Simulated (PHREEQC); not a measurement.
Part of a PHREEQC output (ion-association model, wateq4f.dat) (species under 1e-09 mol/kgw left out):

```
Initial solution 1.

-----------------------------Solution composition------------------------------

	Elements           Molality       Moles

	Cl                1.700e-02   1.700e-02
	Cu(2)             1.100e-02   1.100e-02
	K                 1.700e-02   1.700e-02
	N(5)              2.200e-02   2.200e-02
	S(6)              6.900e-05   6.900e-05

----------------------------Description of solution----------------------------

                                       pH  =   3.927      Charge balance
                                       pe  =   4.000
                        Activity of water  =   0.999
                 Ionic strength (mol/kgw)  =   4.974e-02
                       Mass of water (kg)  =   1.000e+00
                 Total alkalinity (eq/kg)  =  -1.380e-04
                       Temperature (°C)  =  20.00
                  Electrical balance (eq)  =   7.314e-15
 Percent error, 100*(Cat-|An|)/(Cat+|An|)  =   0.00
                               Iterations  =  11
                                  Total H  = 1.110126e+02
                                  Total O  = 5.557249e+01

----------------------------Distribution of species----------------------------

                                               Log       Log       Log    mole V
   Species          Molality    Activity  Molality  Activity     Gamma  cm³/mol

   H+              1.385e-04   1.184e-04    -3.858    -3.927    -0.068      0.00
   H2O             5.551e+01   9.989e-01     1.744    -0.000     0.000     18.05
Cl            1.700e-02
   Cl-             1.681e-02   1.370e-02    -1.774    -1.863    -0.089     (0)
   CuCl+           1.842e-04   1.506e-04    -3.735    -3.822    -0.087     (0)
   CuCl2           1.037e-06   1.049e-06    -5.984    -5.979     0.005     (0)
Cu(2)         1.100e-02
   Cu+2            1.079e-02   5.242e-03    -1.967    -2.281    -0.314     (0)
   CuCl+           1.842e-04   1.506e-04    -3.735    -3.822    -0.087     (0)
   CuSO4           2.142e-05   2.166e-05    -4.669    -4.664     0.005     (0)
   CuCl2           1.037e-06   1.049e-06    -5.984    -5.979     0.005     (0)
   CuOH+           5.405e-07   4.421e-07    -6.267    -6.354    -0.087     (0)
   Cu2(OH)2+2      1.126e-07   5.162e-08    -6.948    -7.287    -0.339     (0)
   Cu(OH)2         7.702e-09   7.790e-09    -8.113    -8.108     0.005     (0)
K             1.700e-02
   K+              1.700e-02   1.385e-02    -1.770    -1.859    -0.089     (0)
   KSO4-           2.248e-06   1.866e-06    -5.648    -5.729    -0.081     (0)
N(5)          2.200e-02
   NO3-            2.200e-02   1.778e-02    -1.658    -1.750    -0.093     (0)
S(6)          6.900e-05
   SO4-2           4.507e-05   2.096e-05    -4.346    -4.679    -0.332     (0)
   CuSO4           2.142e-05   2.166e-05    -4.669    -4.664     0.005     (0)
   KSO4-           2.248e-06   1.866e-06    -5.648    -5.729    -0.081     (0)
   HSO4-           2.638e-07   2.169e-07    -6.579    -6.664    -0.085     (0)

------------------------------Saturation indices-------------------------------

  Phase               SI** log IAP   log K(293 K,   1 atm)

  Antlerite        -4.11      4.18    8.29  Cu3(OH)4SO4
  Atacamite        -2.22      5.35    7.57  Cu2(OH)3Cl
  Brochantite      -5.58      9.76   15.34  Cu4(OH)6SO4
  Chalcanthite     -4.30     -6.96   -2.66  CuSO4:5H2O
  Cu(OH)2          -3.26      5.57    8.83  Cu(OH)2
  Cu2(OH)3NO3      -3.99      5.47    9.46  Cu2(OH)3NO3
  CuOCuSO4        -13.36     -1.39   11.97  CuO:CuSO4
  CuSO4           -10.20     -6.96    3.24  CuSO4
  H2(g)           -15.85    -18.98   -3.13  H2
  H2O(g)           -1.64     -0.00    1.64  H2O
  Langite          -7.53      9.76   17.29  Cu4(OH)6SO4:H2O
  Melanothallite   -9.89     -6.01    3.88  CuCl2
  O2(g)           -53.21    -56.06   -2.85  O2
  Tenorite         -2.24      5.57    7.81  CuO

**For a gas, SI = log10(fugacity). Fugacity = pressure * phi / 1 atm.
  For ideal gases, phi = 1.
```

### Question
What share of the S does its main species hold, and what mean charge does dissolved S carry?

### Answer
SO4-2 holds 65 % of the S; over all its species the charge per S is -1.34.

This is a speciation only: nothing precipitates in the calculation. Species that the database lacks are ignored. Rows of some solids may be left out of the saturation table. The pe isn't typed and stays at its default of 4, so the indices of metals, sulfur and redox gases mean little.
